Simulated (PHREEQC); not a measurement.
Consider water at 25 °C with 0.72 mol Na2SO4, 0.27 mol H3BO3 and 0.3 mol KBr per kg of water. Closed to the air; pH follows from the charge balance.

Equilibrium calculation in PHREEQC: Pitzer model, pitzer.dat.

Each row changes one thing in this solution. No solid was allowed to form.

```csv
case,pH,B3O3(OH)4- (mol/kgw),B(OH)4- (mol/kgw),B4O5(OH)4-2 (mol/kgw),"SI of Boric_acid,s (B(OH)3)"
as made,4.83,9.62e-5,2.23e-5,4.01e-8,-0.66
KBr left out,4.82,0.000112,2.42e-5,4.34e-8,-0.63
Na2SO4 left out,4.51,3.05e-5,7.19e-6,2.58e-9,-0.58
diluted 2-fold with water,5.17,2.45e-5,2.17e-5,7.72e-9,-0.91
KBr from 0.3 to 0.03 mol/kgw,4.82,0.000110,2.40e-5,4.31e-8,-0.63
```

Complexes and solids missing from the database can't appear. In brines, pH and single-ion activities rest on the MacInnes convention.
